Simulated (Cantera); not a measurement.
Stirred combustor or abatement burner

A perfectly stirred reactor is fed with 9.51 % C₂H₄, 19.0 % O₂, 71.5 % N₂, equivalence ratio 1.5, at 1.00 atm; it is adiabatic with a 673 K inlet, and is followed from long to short residence time, starting on the burning branch (τ in s: 0.1, 0.049, 0.024, 0.011, 0.0055, 0.0027, 0.0013, 0.00062, 0.0003, 0.00014, 6.9e-05).

Model: GRI-Mech 3.0 (53 species, 325 reactions), integrated in Cantera. GRI-Mech 3.0 was tuned for natural gas; its chemistry of ethylene as a main component is partial and can be far from experiment.

```json
[
 {"τ (s)": "0.10", "T (K)": "2430", "x C₂H₄": "7.88e-7", "x O₂": "0.000165", "x NO": "0.000532", "x HCN": "2.21e-6", "x H₂O₂": "9.90e-9"},
 {"τ (s)": "0.049", "T (K)": "2424", "x C₂H₄": "1.49e-6", "x O₂": "0.000210", "x NO": "0.000576", "x HCN": "4.00e-6", "x H₂O₂": "1.15e-8"},
 {"τ (s)": "0.024", "T (K)": "2415", "x C₂H₄": "2.73e-6", "x O₂": "0.000286", "x NO": "0.000616", "x HCN": "6.74e-6", "x H₂O₂": "1.39e-8"},
 {"τ (s)": "0.011", "T (K)": "2402", "x C₂H₄": "5.16e-6", "x O₂": "0.000424", "x NO": "0.000644", "x HCN": "1.10e-5", "x H₂O₂": "1.76e-8"},
 {"τ (s)": "0.0055", "T (K)": "2387", "x C₂H₄": "9.04e-6", "x O₂": "0.000611", "x NO": "0.000651", "x HCN": "1.62e-5", "x H₂O₂": "2.18e-8"},
 {"τ (s)": "0.0027", "T (K)": "2369", "x C₂H₄": "1.62e-5", "x O₂": "0.000892", "x NO": "0.000639", "x HCN": "2.34e-5", "x H₂O₂": "2.70e-8"},
 {"τ (s)": "0.0013", "T (K)": "2349", "x C₂H₄": "3.01e-5", "x O₂": "0.00131", "x NO": "0.000610", "x HCN": "3.42e-5", "x H₂O₂": "3.30e-8"},
 {"τ (s)": "0.00062", "T (K)": "2327", "x C₂H₄": "5.86e-5", "x O₂": "0.00196", "x NO": "0.000566", "x HCN": "5.12e-5", "x H₂O₂": "4.04e-8"},
 {"τ (s)": "0.00030", "T (K)": "2304", "x C₂H₄": "0.000117", "x O₂": "0.00304", "x NO": "0.000508", "x HCN": "7.60e-5", "x H₂O₂": "5.04e-8"},
 {"τ (s)": "0.00014", "T (K)": "2273", "x C₂H₄": "0.000256", "x O₂": "0.00519", "x NO": "0.000419", "x HCN": "0.000107", "x H₂O₂": "7.00e-8"},
 {"τ (s)": "6.9e-5", "T (K)": "2223", "x C₂H₄": "0.000571", "x O₂": "0.00925", "x NO": "0.000298", "x HCN": "0.000124", "x H₂O₂": "1.14e-7"}
]
```
x: mole fraction; the columns are a selection and need not sum to one.
